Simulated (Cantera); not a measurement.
Cantera run:

```python
import numpy as np
import cantera as ct

gas_names = """
    C CCL CCL2 CCL3 CCL4 CH CHCL CHCL3 CH2 CH2CL2 CH3 CH3CL CH4 C2 C2CL2 C2CL4 C2CL6 C2H C2HCL
    C2H2,acetylene C2H2,vinylidene C2H3,vinyl C2H4 C2H5 C2H6 C3 C3H3,propargyl C3H4,allene C3H4,propyne
    C3H4,cyclo- C3H5,allyl C3H6,propylene C3H6,cyclo- C3H7,n-propyl C3H7,i-propyl C3H8 C4 C4H2
    C4H4,1,3-cyclo- C4H6,butadiene C4H6,2-butyne C4H6,cyclo- C4H8,1-butene C4H8,cis2-buten
    C4H8,tr2-butene C4H8,isobutene C4H8,cyclo- C4H9,n-butyl C4H9,i-butyl C4H9,s-butyl C4H9,t-butyl
    C4H10,isobutane C4H10,n-butane C5 C5H6,1,3cyclo- C5H8,cyclo- C5H10,1-pentene C5H10,cyclo-
    C5H11,pentyl C5H11,t-pentyl C5H12,n-pentane C5H12,i-pentane CH3C(CH3)2CH3 C6H2 C6H5,phenyl C6H6
    C6H10,cyclo- C6H12,1-hexene C6H12,cyclo- C6H13,n-hexyl C7H7,benzyl C7H8 C7H14,1-heptene
    C7H15,n-heptyl C7H16,n-heptane C8H8,styrene C8H10,ethylbenz C8H16,1-octene C8H17,n-octyl
    C8H18,isooctane C8H18,n-octane C9H19,n-nonyl C10H8,naphthale C10H21,n-decyl C12H9,o-bipheny
    C12H10,bipheny CL CL2 H HCL H2 Ti TiCL TiCL2 TiCL3 TiCL4
""".split()
cond_names = """
    C(gr) C6H6(L) C7H8(L) C8H18(L),n-octa Ti(a) Ti(b) Ti(L) TiC(s) TiC(L) TiCL2(s) TiCL3(s) TiCL4(L)
""".split()


def load(file, names, dense=False):
    # The tables refer to 1 bar. Condensed volumes are neglected.
    table = {s.name: s for s in ct.Species.list_from_file(file)}
    out = []
    for n in names:
        d = dict(table[n].input_data)
        d["thermo"] = dict(d["thermo"], **{"reference-pressure": 1e5})
        if dense:
            d["equation-of-state"] = {"model": "constant-volume", "density": "1e6 g/cm^3"}
        out.append(ct.Species.from_dict(d))
    return out


gas = ct.Solution(thermo="ideal-gas", species=load("nasa_gas.yaml", gas_names))
cond = {s.name: ct.Solution(thermo="fixed-stoichiometry", species=[s], name=s.name)
        for s in load("nasa_condensed.yaml", cond_names, dense=True)}
atoms = {
    'TiCl4': {'Ti': 1, 'CL': 4},
    'CH4': {'C': 1, 'H': 4},
    'H2': {'H': 2},
}
top_T = {'C(gr)': 4500, 'TiCL2(s)': 1300, 'TiCL3(s)': 1000}  # K; cautious upper limits of use, not melting points


def equilibrate(T, P, feed):
    n = {}
    for name, mol in feed.items():
        for a, k in atoms[name].items():
            n[a] = n.get(a, 0.0) + k * mol
    gas.TPX = T, P, n
    mass = sum(n.values()) * gas.mean_molecular_weight
    gas.equilibrate("TP")
    valid = [c for c in cond.values() if c.min_temp <= T <= top_T.get(c.name, c.max_temp)]
    mix = ct.Mixture([(gas, mass / gas.mean_molecular_weight)] + [(c, 0.0) for c in valid])
    mix.T, mix.P = T, P
    mix.equilibrate("TP", solver="vcs", rtol=1e-11, max_steps=5000)
    return mix


results = []
feed = {'TiCl4': 1, 'CH4': 9.7, 'H2': 16}  # mol
T = 1075  # K
for P in [10, 63, 400, 2500, 16000, 100000]:
    mix = equilibrate(T, P, feed)
    results.append((T, P, feed, dict(zip(mix.species_names, mix.species_moles))))
    x = sorted(zip(gas.X, gas.species_names), reverse=True)
    print(f"T = {T:g} K  P = {P:g} Pa  gas = {mix.phase_moles(0):.4g} mol")
    print("   x: " + "  ".join(f"{s} {v:.3e}" for v, s in x if v > 0.0001))
    print("   condensed (mol): " + ("  ".join(f"{mix.phase(i).name} {mix.phase_moles(i):.4g}"
          for i in range(1, mix.n_phases) if mix.phase_moles(i) > 1e-12) or "none"))
```

Output:

```
T = 1075 K  P = 10 Pa  gas = 37.4 mol
   x: H2 8.932e-01  HCL 1.068e-01
   condensed (mol): C(gr) 8.702  TiC(s) 0.9978
T = 1075 K  P = 63 Pa  gas = 37.39 mol
   x: H2 8.934e-01  HCL 1.064e-01  TiCL3 1.206e-04
   condensed (mol): C(gr) 8.706  TiC(s) 0.9933
T = 1075 K  P = 400 Pa  gas = 37.38 mol
   x: H2 8.944e-01  HCL 1.048e-01  TiCL4 3.437e-04  TiCL3 2.898e-04  CH4 1.443e-04
   condensed (mol): C(gr) 8.718  TiC(s) 0.9763
T = 1075 K  P = 2500 Pa  gas = 37.29 mol
   x: H2 8.981e-01  HCL 9.873e-02  TiCL4 1.680e-03  CH4 9.093e-04  TiCL3 6.027e-04
   condensed (mol): C(gr) 8.751  TiC(s) 0.9149
T = 1075 K  P = 16000 Pa  gas = 36.96 mol
   x: H2 9.041e-01  HCL 8.362e-02  CH4 5.898e-03  TiCL4 5.460e-03  TiCL3 9.171e-04
   condensed (mol): C(gr) 8.718  TiC(s) 0.7643
T = 1075 K  P = 100000 Pa  gas = 35.7 mol
   x: H2 8.888e-01  HCL 6.313e-02  CH4 3.562e-02  TiCL4 1.147e-02  TiCL3 1.012e-03
   condensed (mol): C(gr) 7.874  TiC(s) 0.5544
```

Cantera equilibrium calculation (NASA polynomials, part measured and part estimated; ideal gas, pure solids and liquids). TiC: taken at fixed stoichiometry.
